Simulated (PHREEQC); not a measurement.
PHREEQC input (Pitzer model, pitzer.dat):

```
SOLUTION 1
  temp 90
  pressure 100
  units mol/kgw
  pH 7 charge
  S(6) 0.45
  Mg 0.88
  Cl 0.86
END
```

Output:

```
Initial solution 1.

-----------------------------Solution composition------------------------------

	Elements           Molality       Moles

	Cl                8.600e-01   8.600e-01
	Mg                8.800e-01   8.800e-01
	S(6)              4.500e-01   4.500e-01

----------------------------Description of solution----------------------------

                                       pH  =   5.703      Charge balance
                                       pe  =   4.000
    Specific Conductance (µS/cm,  90°C)  = 155343
                        Density (g/cm³)  =   1.05366
                               Volume (L)  =   1.03934
                        Activity of water  =   0.971
                 Ionic strength (mol/kgw)  =   3.090e+00
                       Mass of water (kg)  =   1.000e+00
                 Total alkalinity (eq/kg)  =   9.343e-14
                       Temperature (°C)  =  90.00
                           Pressure (atm)  = 100.00
                  Electrical balance (eq)  =  -1.442e-08
 Percent error, 100*(Cat-|An|)/(Cat+|An|)  =  -0.00
                               Iterations  =  11
                         Gamma iterations  =   4
                      Osmotic coefficient  =   0.74789
                         Density of water  =   0.96988
                                  Total H  = 1.110125e+02
                                  Total O  = 5.730623e+01

----------------------------Distribution of species----------------------------

                                                    MacInnes  MacInnes
                                MacInnes       Log       Log       Log    mole V
   Species          Molality    Activity  Molality  Activity     Gamma  cm³/mol

   H+              2.991e-06   1.983e-06    -5.524    -5.703    -0.178      0.00
   OH-             1.170e-06   2.045e-07    -5.932    -6.689    -0.757      0.76
   H2O             5.551e+01   9.709e-01     1.744    -0.013     0.000     18.58
Cl            8.600e-01
   Cl-             8.600e-01   4.884e-01    -0.066    -0.311    -0.246     19.37
Mg            8.800e-01
   Mg+2            8.800e-01   1.006e-01    -0.056    -0.998    -0.942    -20.45
   MgOH+           1.666e-05   8.008e-06    -4.778    -5.096    -0.318     (0)
S(6)          4.500e-01
   SO4-2           4.500e-01   7.764e-03    -0.347    -2.110    -1.763     21.37
   HSO4-           1.484e-05   9.829e-06    -4.829    -5.007    -0.179     43.24

------------------------------Saturation indices-------------------------------

  Phase               SI** log IAP   log K(363 K, 100 atm)

  Bischofite       -5.49     -1.70    3.80  MgCl2:6H2O
  Brucite          -4.20    -14.38  -10.18  Mg(OH)2
  Epsomite         -1.68     -3.20   -1.52  MgSO4:7H2O
  H2O(g)           -0.15     -0.01    0.14  H2O
  Hexahydrite      -1.46     -3.18   -1.72  MgSO4:6H2O
  Kieserite        -1.39     -3.12   -1.73  MgSO4:H2O
  Leonhardite      -2.16     -3.16   -1.00  MgSO4:4H2O
  MgCl2_2H2O      -11.68     -1.65   10.03  MgCl2:2H2O
  MgCl2_4H2O       -7.21     -1.67    5.54  MgCl2:4H2O
  Pentahydrite     -1.75     -3.17   -1.42  MgSO4:5H2O

**For a gas, SI = log10(fugacity). Fugacity = pressure * phi / 1 atm.
  For ideal gases, phi = 1.
```

Precipitation was switched off in this run. Under pressure, the constants of complexes without a molar volume in the database are unreliable. Constants without temperature data keep their 25 °C values here. Rows of some solids may be left out of the saturation table. The pe isn't typed and stays at its default of 4, so the indices of metals, sulfur and redox gases mean little. Solids whose constants lack an enthalpy keep their 25 °C log K in the table. Solids without a molar volume get a wrong pressure term in the table.
